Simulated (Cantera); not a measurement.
Input (Python, Cantera):

```python
import numpy as np
import cantera as ct

gas = ct.Solution("gri30.yaml")
gas.TPX = 448, 490000, {'C2H4': 1, 'O2': 2.31, 'N2': 8.68}
flame = ct.FreeFlame(gas, width=0.013)
flame.set_refine_criteria(ratio=3, slope=0.08, curve=0.16)
flame.transport_model = "mixture-averaged"
flame.solve(loglevel=0, auto=True)
flame.transport_model = "multicomponent"
flame.soret_enabled = False
flame.solve(loglevel=0, refine_grid=True)
z, T = flame.grid, flame.T
thick = (T[-1] - T[0]) / np.gradient(T, z).max()
show = ['C2H4', 'O2', 'H2O2', 'NO2', 'CO2', 'O']
print(f"laminar burning velocity  {flame.velocity[0] * 100:.3f} cm/s")
print(f"burnt temperature         {T[-1]:.1f} K")
print(f"thermal thickness         {thick * 1e3:.4f} mm")
print(f"grid points               {len(z)}")
z0 = z[flame.heat_release_rate.argmax()]
print(f"{'z/mm':>9s}{'T/K':>9s}{'u/(m/s)':>9s}" + "".join(f"{s:>11s}" for s in show))
rows = []
for k in (-3, -2, -1.5, -1, -0.5, -0.25, 0, 0.25, 0.5, 1, 2, 4, 8):
    zz = z0 + k * thick
    rows.append([k * thick, np.interp(zz, z, T), np.interp(zz, z, flame.velocity),
                 *(np.interp(zz, z, flame.X[gas.species_index(s)]) for s in show)])
    print(f"{rows[-1][0] * 1e3:9.3f}{rows[-1][1]:9.1f}{rows[-1][2]:9.3f}" + "".join(f"{x:11.3e}" for x in rows[-1][3:]))
```

Result:

```
laminar burning velocity  125.361 cm/s
burnt temperature         2422.0 K
thermal thickness         0.0540 mm
grid points               150
     z/mm      T/K  u/(m/s)       C2H4         O2       H2O2        NO2        CO2          O
   -0.162    448.1    1.255  8.335e-02  1.925e-01  7.082e-08  9.280e-11  6.423e-08  1.021e-13
   -0.108    448.7    1.258  8.322e-02  1.922e-01  6.873e-07  1.044e-09  7.916e-07  4.342e-12
   -0.081    451.0    1.267  8.304e-02  1.916e-01  3.015e-06  5.215e-09  4.355e-06  7.311e-11
   -0.054    474.3    1.340  8.226e-02  1.890e-01  2.686e-05  5.977e-08  6.318e-05  4.035e-09
   -0.027    780.6    2.249  7.089e-02  1.628e-01  2.501e-04  6.410e-07  1.944e-03  2.863e-06
   -0.013   1229.5    3.615  4.663e-02  1.212e-01  2.824e-04  3.525e-07  7.150e-03  7.658e-05
    0.000   1675.6    5.031  1.776e-02  7.416e-02  2.387e-05  7.294e-08  1.614e-02  4.276e-04
    0.013   1968.2    5.977  3.240e-03  4.022e-02  2.003e-06  1.694e-08  2.687e-02  8.892e-04
    0.027   2116.3    6.436  2.844e-04  2.105e-02  7.507e-07  1.105e-08  3.770e-02  1.465e-03
    0.054   2206.6    6.674  6.529e-07  7.501e-03  3.617e-07  1.366e-08  5.425e-02  1.993e-03
    0.108   2266.1    6.807  2.463e-11  3.231e-03  2.451e-07  1.356e-08  6.604e-02  1.524e-03
    0.216   2322.4    6.948  1.510e-15  1.794e-03  1.666e-07  1.224e-08  6.945e-02  8.824e-04
    0.432   2369.6    7.069  2.702e-16  8.682e-04  1.004e-07  1.044e-08  7.058e-02  4.097e-04
```

Model: GRI-Mech 3.0 (53 species, 325 reactions), integrated in Cantera. GRI-Mech 3.0 was tuned for natural gas; its chemistry of ethylene as a main component is partial and can be far from experiment. Burning velocities carry a grid error of a few per cent, more on coarse grids.
